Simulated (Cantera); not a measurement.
Charge: 1 mol SiC, 0.11 mol CO2, 6 mol N2, at 1748 K and 0.620 Pa.

These are equilibrium values from Cantera (NASA tables, ideal gas, pure condensed phases), not measurements of a reactor. Candidate condensed phases: C, Si, SiC, SiO2, Si2N2O, Si3N4; 34 gas species. The tables' values for SiN are old estimates; treat these amounts as uncertain. Equilibrium is a limit: real reactors are often held back by kinetics, nucleation or transport.

Base state: N2 0.951, CO 0.0333, Si 0.0141, SiO 0.00161, Si2C 0.000113, SiN 1.78e-5, SiC2 1.48e-5 (mole fractions); condensed: SiC(s).

**Question.** What changes in the equilibrium state with this change: pressure from 0.620 Pa to 76.0 Pa?

**Answer.** 
```
species        before     after
-----------  --------  --------
N2              0.951     0.964
CO             0.0333    0.0267
SiO           0.00161   0.00869
Si             0.0141  0.000299
SiC2          1.48e-5   4.65e-8
Si2C         0.000113   2.38e-6
SiN           1.78e-5   4.19e-6
SiC(s), mol     0.899     0.944
```
